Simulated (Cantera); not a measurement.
Feed: 1 mol SiO2, a varied amount of HF, 0.76 mol NF3, held at 24.0 Pa.

Cantera equilibrium calculation (NASA polynomials, part measured and part estimated; ideal gas, pure solids and liquids). Candidate condensed phases: H2O, Si, SiO2, Si2N2O, Si3N4; 58 gas species. The tables' values for SiF2, SiF3 are old estimates. The tables hold silica as quartz up to 1696 K and as liquid above; real silica turns to tridymite and cristobalite and melts near 1996 K. Equilibrium is a limit: real reactors are often held back by kinetics, nucleation or transport.

Stable condensed phases, one row left out:

```
T in K \ n(HF) in mol
         1.2 1.5 1.9 2.3 2.9 3.6 4.4 5.5 6.8 8.5  11
   1850    A   A   A   A   A   A   A   A   A   A   A
   1750    A   A   A   A   A   A   A   A   A   A   A
   1650    A   A   A   A   A   A   A   A   A   A   A
   1550    A   A   A   A   A   A   A   A   A   A   A
   1450    A   A   A   A   A   A   A   A   A   A   A
   1350    A   A   A   A   A   A   A   A   A   A   A
   1250    A   A   A   A   A   A   A   A   A   A   A
   1150    A   A   A   A   A   A   A   A   A   A   A
   1050    A   A   A   A   A   A   A   A   A   A   A
    950    A   A   A   A   A   A   A   A   A   A   B
    750    A   A   A   A   A   A   B   B   B   B   B
```

A: SiO2; B: gas only.

### Question
Give the row for 850 K.

### Answer
1.2: SiO2; 1.5: SiO2; 1.9: SiO2; 2.3: SiO2; 2.9: SiO2; 3.6: SiO2; 4.4: SiO2; 5.5: SiO2; 6.8: gas only; 8.5: gas only; 11: gas only.
